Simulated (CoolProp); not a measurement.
n-dodecane at 298.15 K and 0.454 MPa is throttled through a valve to 0.165 MPa with no heat exchange. Each further row changes one setting.

The numbers come from the reference Helmholtz-energy equation of state, Lemmon 2004 in CoolProp. It is a short technical equation, of lower accuracy than the large ones.

| case | temperature change (K) |
|---|---|
| as stated | +0.1 |
| outlet pressure 0.0495 MPa | +0.2 |
| outlet pressure 0.215 MPa | +0.1 |
